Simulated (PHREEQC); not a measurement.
# Reverse-osmosis permeate: speciation

Synthetic water in mmol/kgw, 10 °C, pH 6.99, pe 11.5: Na 0.0131; K 6.56e-05; Ca 0.0345; Mg 0.0124; Cl 0.0406; S(6) 0.0124; Alkalinity (meq/kgw) 0.0459; Si 2.03e-05; B 9.08e-05; F 0.00118; Cd 0.00163.

Valence states are taken as typed.

Computed with PHREEQC (ion-association model, phreeqc.dat).

Question: Give the saturation index SI = log(IAP/K) of SiO2(a) (SiO2), Chalcedony (SiO2), Gypsum (CaSO4:2H2O), before anything precipitates. Which could form?

Answer: SiO2(a) -4.85; Chalcedony -3.96; Gypsum -4.83. All of them are undersaturated. (pH 6.99.)

Away from 25 °C the constants follow the database's enthalpies or fits; those with neither stay at their 25 °C values. SiF6-2 is the database's only silicon fluoride. Real BF4- forms and hydrolyses slowly; the run takes it at equilibrium.

A positive SI says that a solid can form, not how fast.
